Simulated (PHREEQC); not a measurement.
A solution holds 0.0084 mol HF, 0.11 mol (NH4)2SiF6, 0.09 mol H3BO3 and 0.062 mol HCl per kg of water, at 44 °C. Closed to the air; pH follows from the charge balance.

Model: ion-association model, phreeqc.dat, run in PHREEQC.

Task: Give the saturation index SI = log(IAP/K) of Quartz (SiO2), Chalcedony (SiO2), SiO2(a) (SiO2), before anything precipitates. Which could form?

Result: Quartz +2.27; Chalcedony +1.90; SiO2(a) +1.12. Supersaturated: Quartz, Chalcedony, SiO2(a). (pH 1.44.)

Constants without temperature data keep their 25 °C values here. SiF6-2 is the database's only silicon fluoride. Real BF4- forms and hydrolyses slowly; the run takes it at equilibrium.
